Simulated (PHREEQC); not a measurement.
Part of a PHREEQC output (ion-association model, wateq4f.dat) (species under 1e-09 mol/kgw left out):

```
Initial solution 1.

-----------------------------Solution composition------------------------------

	Elements           Molality       Moles

	Cl                2.430e-01   2.430e-01
	Fe(2)             1.100e-01   1.100e-01
	S(-2)             7.700e-04   7.700e-04

----------------------------Description of solution----------------------------

                                       pH  =   1.747      Charge balance
                                       pe  =   4.000
                        Activity of water  =   0.994
                 Ionic strength (mol/kgw)  =   3.355e-01
                       Mass of water (kg)  =   1.000e+00
                 Total alkalinity (eq/kg)  =  -2.300e-02
                       Temperature (°C)  =  25.00
                  Electrical balance (eq)  =   2.827e-14
 Percent error, 100*(Cat-|An|)/(Cat+|An|)  =   0.00
                               Iterations  =  10
                                  Total H  = 1.110370e+02
                                  Total O  = 5.550622e+01

----------------------------Distribution of species----------------------------

                                               Log       Log       Log    mole V
   Species          Molality    Activity  Molality  Activity     Gamma  cm³/mol

   H+              2.300e-02   1.790e-02    -1.638    -1.747    -0.109      0.00
   H2O             5.551e+01   9.937e-01     1.744    -0.003     0.000     18.07
Cl            2.430e-01
   Cl-             2.342e-01   1.575e-01    -0.630    -0.803    -0.172     (0)
   FeCl+           8.757e-03   6.180e-03    -2.058    -2.209    -0.151     (0)
Fe(2)         1.100e-01
   Fe+2            1.012e-01   2.842e-02    -0.995    -1.546    -0.552     (0)
   FeCl+           8.757e-03   6.180e-03    -2.058    -2.209    -0.151     (0)
S(-2)         7.700e-04
   H2S             7.700e-04   8.318e-04    -3.114    -3.080     0.034     (0)
   HS-             7.996e-09   5.315e-09    -8.097    -8.274    -0.177     (0)

------------------------------Saturation indices-------------------------------

  Phase               SI** log IAP   log K(298 K,   1 atm)

  FeS(ppt)         -4.16     -8.07   -3.92  FeS
  H2(g)           -11.49    -14.64   -3.15  H2
  H2O(g)           -1.51     -0.00    1.51  H2O
  H2S(g)           -2.08     -3.08   -1.00  H2S
  Mackinawite      -3.43     -8.07   -4.65  FeS
  O2(g)           -60.20    -63.10   -2.89  O2
  Pyrite           11.88     -6.60  -18.48  FeS2
  Sulfur            3.58    -11.45  -15.03  S

**For a gas, SI = log10(fugacity). Fugacity = pressure * phi / 1 atm.
  For ideal gases, phi = 1.
```

**Question.** What share of the Fe does its main species hold, and what mean charge does dissolved Fe carry?

**Answer.** Fe+2 holds 92 % of the Fe; over all its species the charge per Fe is 1.92.

Precipitation was switched off in this run. The polysulfide entries of wateq4f.dat were taken out for this run. Rows of some solids may be left out of the saturation table. The pe isn't typed and stays at its default of 4, so the indices of metals, sulfur and redox gases mean little.
